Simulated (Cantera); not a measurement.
# Reactions in the system Ca-F-S

Standard-state values (1 bar) from the NASA 1993 polynomials, evaluated with Cantera. Values are per mole of reaction as written; species without (g) are pure solids or liquids, kept so even where they would boil at 1 bar.

SF₆(g) + 3 Ca → S + 3 CaF₂

| T (K) | ΔH° (kJ) | ΔS° (J/K) | ΔG° (kJ) | log10 K |
|---|---|---|---|---|
| 923 | -2427.0 | -122.6 | -2313.8 | 130.94 |
| 948 | -2425.6 | -121.1 | -2310.8 | 127.32 |
| 973 | -2424.1 | -119.6 | -2307.8 | 123.89 |
| 998 | -2422.8 | -118.2 | -2304.8 | 120.63 |
| 1023 | -2421.4 | -116.8 | -2301.8 | 117.53 |
| 1048 | -2420.0 | -115.5 | -2298.9 | 114.58 |
